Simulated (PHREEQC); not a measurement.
Solution (40 °C): 0.02 mol NH4Cl, 0.0022 mol Na2SO4 and 0.0041 mol KCl per kg of water. Closed to the air; pH follows from the charge balance.

All values are PHREEQC results (ion-association model, phreeqc.dat), not measurements.

Problem. Give the saturation index SI = log(IAP/K) of Halite (NaCl), Sylvite (KCl), before anything precipitates. Which could form?

Solution. Halite -5.70; Sylvite -5.13. All of them are undersaturated. (pH 5.36.)

Away from 25 °C the constants follow the database's enthalpies or fits; those with neither stay at their 25 °C values.

A positive SI says that a solid can form, not how fast.
